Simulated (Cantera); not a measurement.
Feed: 1 mol CHF3, 16 mol H2, at 1523.15 K and 480 Torr.

Cantera equilibrium calculation (NASA polynomials, part measured and part estimated; ideal gas, pure solids and liquids). Candidate condensed phases: C, C6H6, C7H8, C8H18; 95 gas species. Equilibrium is a limit: real reactors are often held back by kinetics, nucleation or transport.

Base state: H2 0.832, HF 0.167, CH4 0.00102, H 2.64e-5 (mole fractions); condensed: C(graphite).

Task: What changes in the equilibrium state with this change: temperature from 1523.15 K to 2898 K?

Result: 
```
species            before     after
----------------  -------  --------
H2                  0.832     0.698
HF                  0.167     0.156
H                 2.64e-5     0.119
C2H2 (acetylene)  9.85e-6    0.0244
C2H                 <1e-9  0.000616
C4H2                <1e-9  0.000356
F                   <1e-9  0.000137
C(graphite), mol    0.981         0
```

Task: What changes in the equilibrium state with this change: temperature from 1523.15 K to 2625 K?

Result: 
```tsv
species	before	after
H2	0.832	0.776
HF	0.167	0.163
H	2.64e-5	0.0468
C2H2 (acetylene)	9.85e-6	0.0139
C4H2	<1e-9	0.000103
C2H	<1e-9	7.71e-5
F	<1e-9	2.79e-5
C2H2 (vinylidene)	<1e-9	1.61e-5
C(graphite), mol	0.981	0.475
```
